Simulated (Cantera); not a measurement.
Input: 1 mol acetone, 0.11 mol CO₂, 14 mol N₂, at 13.3 mbar.

Method: chemical equilibrium by Gibbs-energy minimisation in Cantera with the NASA 1993 tables (ideal gas, pure condensed phases). Candidate condensed phases: C, C₆H₆, C₇H₈, C₈H₁₈, H₂O; 136 gas species. The feed counts by its element totals alone. Rates play no part. All values below are at 1225 K.

Base state: N₂ 0.768, H₂ 0.165, CO 0.0670, HCN 3.48e-5 (mole fractions); condensed: C(graphite).

Task: What changes in the equilibrium state with this change: CO₂ from 0.11 to 1.3 mol?

Result: 
| species | before | after |
|---|---|---|
| N₂ | 0.768 | 0.680 |
| CO | 0.0670 | 0.175 |
| H₂ | 0.165 | 0.146 |
| HCN | 3.48e-5 | 3.07e-5 |
| C(graphite), mol | 1.89 | 0.700 |
